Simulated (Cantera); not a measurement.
Input: 1 mol SiCl4, 0.17 mol N2O, 18 mol N2.

These are equilibrium values from Cantera (NASA tables, ideal gas, pure condensed phases), not measurements of a reactor. Candidate condensed phases: Si, SiO2, Si2N2O, Si3N4; 23 gas species. The tables' values for SiCl3 are old estimates. The tables hold silica as quartz up to 1696 K and as liquid above; real silica turns to tridymite and cristobalite and melts near 1996 K. Equilibrium is a limit: real reactors are often held back by kinetics, nucleation or transport.

What condenses at these points (T in K, P in Pa): (1600, 8400); (1625, 8400); (1700, 5); (1650, 210); (1725, 100000)?


| T (K) | P in Pa | condensed phases | Si condensed (%) |
|---|---|---|---|
| 1600 | 8400 | SiO2 | 8.5 |
| 1625 | 8400 | SiO2 | 8.5 |
| 1700 | 5 | gas only | 0.0 |
| 1650 | 210 | SiO2 | 4.3 |
| 1725 | 100000 | SiO2 | 8.5 |
